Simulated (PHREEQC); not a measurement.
0.027 g of hydrous ferric oxide (600 m²/g; 0.2 weak and 0.005 strong sites per Fe, Dzombak-Morel constants, diffuse double layer) in 1 kg of water with 0.05 mol/kgw of an inert sodium salt and 0.0064 mmol/kgw NaAsO2, 0.00019 mmol/kgw Na2HAsO4 and 0.04 mmol/kgw ZnCl2, at 25 °C; the pH is set by adding NaOH or the inert anion's acid. The system is closed to oxygen. The system is closed to CO2. Precipitation was switched off in this run.

Computed with PHREEQC (ion-association model, wateq4f.dat).

Question: Predict As sorbed (%), surface charge σ (C/m²), surface potential ψ (mV) at pH = 4, 4.5, 6, 7.

Answer: 
```csv
pH,As sorbed (%),surface charge σ (C/m²),surface potential ψ (mV)
4,72.9,0.277,157
4.5,82.3,0.225,146
6,90.6,0.087,98
7,90.7,0.042,64
```

Along this series the solution becomes supersaturated in solids that the run did not let form, among them Zincite(c). The database has no arsenate complexes of Zn.
